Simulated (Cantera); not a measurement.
## Premixed flame

A freely propagating, adiabatic, planar premixed flame of 12.8 % CH₄, 18.3 % O₂, 68.8 % N₂, equivalence ratio 1.4, unburnt at 350 K and 0.150 bar; multicomponent transport, grid criteria slope 0.08 and curve 0.16, no radiation.

Cantera simulation using GRI-Mech 3.0 (53 species, 325 reactions); the numbers are that mechanism's predictions, not measurements. Burning velocities carry a grid error of a few per cent, more on coarse grids.

| z (mm) | T (K) | u (m/s) | x CH₄ | x O₂ | x OH | x HCO | x H₂O₂ | x CH₂CO |
|---|---|---|---|---|---|---|---|---|
| -9.11 | 350 | 0.420 | 0.128 | 0.183 | <1e-8 | <1e-8 | <1e-8 | <1e-8 |
| -6.08 | 352 | 0.424 | 0.127 | 0.182 | <1e-8 | <1e-8 | 8.39e-8 | <1e-8 |
| -4.56 | 363 | 0.440 | 0.126 | 0.180 | 1.36e-8 | <1e-8 | 5.36e-7 | 6.23e-8 |
| -3.04 | 470 | 0.579 | 0.118 | 0.172 | 9.25e-7 | <1e-8 | 3.74e-6 | 2.34e-6 |
| -1.52 | 976 | 1.23 | 0.0793 | 0.128 | 1.40e-5 | 5.02e-7 | 4.78e-6 | 6.13e-5 |
| -0.759 | 1373 | 1.76 | 0.0432 | 0.0836 | 0.000139 | 1.15e-5 | 3.04e-6 | 0.000178 |
| 0 | 1712 | 2.22 | 0.0122 | 0.0374 | 0.000746 | 3.64e-5 | 6.91e-7 | 0.000165 |
| 0.759 | 1873 | 2.44 | 0.00167 | 0.0118 | 0.00170 | 1.90e-5 | 1.03e-7 | 3.43e-5 |
| 1.52 | 1918 | 2.50 | 0.000180 | 0.00335 | 0.00219 | 3.75e-6 | 1.79e-8 | 4.47e-6 |
| 3.04 | 1934 | 2.51 | 3.44e-6 | 0.000528 | 0.00229 | 1.50e-7 | 1.00e-8 | 2.45e-7 |
| 6.08 | 1940 | 2.51 | 2.15e-8 | 0.000283 | 0.00219 | 3.20e-8 | <1e-8 | <1e-8 |
| 12.2 | 1948 | 2.52 | <1e-8 | 0.000236 | 0.00203 | 2.84e-8 | <1e-8 | <1e-8 |
| 24.3 | 1958 | 2.53 | <1e-8 | 0.000177 | 0.00178 | 2.47e-8 | <1e-8 | <1e-8 |
x: mole fraction of selected species; z is measured from the peak of heat release.

The laminar burning velocity is 41.9 cm/s, the thermal thickness is 3.04 mm and the peak x(OH) is 0.00230. The peak x(HCO) is 3.66e-5. The peak x(H₂O₂) comes out as 4.99e-6. The peak x(CH₂CO) is 0.000211.
